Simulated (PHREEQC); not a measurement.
A solution holds 0.0044 mol/kgw Na2SO4 and 5.3e-05 mol/kgw MgSO4, at 25 °C. Closed to the air; pH follows from the charge balance.

All values are PHREEQC results (Pitzer model, pitzer.dat), not measurements.

Question: Give the saturation index SI = log(IAP/K) of Hexahydrite (MgSO4:6H2O), Mirabilite (Na2SO4:10H2O), Epsomite (MgSO4:7H2O), before anything precipitates. Which could form?

Answer: Hexahydrite -5.53; Mirabilite -5.54; Epsomite -5.25. All of them are undersaturated.

A positive SI says that a solid can form, not how fast.
